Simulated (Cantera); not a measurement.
An adiabatic, constant-volume homogeneous reactor starts with C₂H₄ : O₂ : N₂ = 1 : 2.5 : 9.4 (molar parts), equivalence ratio 1.2, at 1300 K and 0.987 atm. Integrator tolerance rtol = 1e-08.

Model: GRI-Mech 3.0 (53 species, 325 reactions), integrated in Cantera. GRI-Mech 3.0 was tuned for natural gas; its chemistry of ethylene as a main component is partial and can be far from experiment.

**Question.** What does this change do: initial temperature 1300 to 998 K?

**Answer.** 
| quantity | before | after |
|---|---|---|
| time of steepest temperature rise | 0.103 ms | 0.274 s |
| temperature at 8.00 s | 2997 K | 2928 K |
| equilibrium temperature | 2997 K | 2928 K |
| x(C₂H₄) at 8.00 s | <1e-12 (gas-phase equilibrium <1e-12) | <1e-12 (gas-phase equilibrium <1e-12) |
| x(O₂) at 8.00 s | 0.0126 (gas-phase equilibrium 0.0126) | 0.00960 (gas-phase equilibrium 0.00960) |
| x(NO₂) at 8.00 s | 2.41e-6 (gas-phase equilibrium 2.41e-6) | 2.00e-6 (gas-phase equilibrium 2.00e-6) |
| x(CH₃) at 8.00 s | <1e-12 (gas-phase equilibrium <1e-12) | <1e-12 (gas-phase equilibrium <1e-12) |
| x(C₂H₂) at 8.00 s | <1e-12 (gas-phase equilibrium <1e-12) | <1e-12 (gas-phase equilibrium <1e-12) |
Below about 1000 K GRI-Mech 3.0 lacks low-temperature oxidation paths.

**Question.** What does this change do: initial temperature 1300 to 1775 K?

**Answer.** 
```csv
quantity,before,after
time of steepest temperature rise,0.103 ms,12.4 µs
temperature at 8.00 s,2997 K,3102 K
equilibrium temperature,2997 K,3102 K
x(C₂H₄) at 8.00 s,<1e-12 (gas-phase equilibrium <1e-12),<1e-12 (gas-phase equilibrium <1e-12)
x(O₂) at 8.00 s,0.0126 (gas-phase equilibrium 0.0126),0.0164 (gas-phase equilibrium 0.0164)
x(NO₂) at 8.00 s,2.41e-6 (gas-phase equilibrium 2.41e-6),2.87e-6 (gas-phase equilibrium 2.87e-6)
x(CH₃) at 8.00 s,<1e-12 (gas-phase equilibrium <1e-12),<1e-12 (gas-phase equilibrium <1e-12)
x(C₂H₂) at 8.00 s,<1e-12 (gas-phase equilibrium <1e-12),<1e-12 (gas-phase equilibrium <1e-12)
```
Above 3000 K some thermodynamic fits are extrapolated.
